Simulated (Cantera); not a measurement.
Source: NASA polynomial tables (part measured, part estimated), evaluated in Cantera. Values are per mole of reaction as written; species without (g) are pure solids or liquids, kept so even where they would boil at 1 bar. ZrN: taken at fixed stoichiometry.

2 N2O(g) + Zr → 2 N2(g) + ZrO2(g), with ΔH° = -449.4 kJ and ΔS° = 178.1 J/K at 300 K.

How far is the shortcut ΔG° ≈ ΔH°(300 K) − T·ΔS°(300 K) from the full temperature-dependent value at 1525, 1625, 1725, 1825, 1925, 2025, 2125, 2225 K?


```tsv
T (K)	shortcut (kJ)	full (kJ)	difference (kJ)	difference in log10 K	condensed phases
1525	-721.0	-708.5	-12.5	0.43	Zr(β)
1625	-738.8	-723.9	-14.9	0.48	Zr(β)
1725	-756.6	-739.2	-17.3	0.53	Zr(β)
1825	-774.4	-754.4	-20.0	0.57	Zr(β)
1925	-792.2	-769.5	-22.7	0.62	Zr(β)
2025	-810.0	-784.4	-25.6	0.66	Zr(β)
2125	-827.8	-799.2	-28.7	0.70	Zr(β)
2225	-845.6	-812.8	-32.8	0.77	Zr(l)
```
The shortcut ignores heat capacities and the phase changes listed.
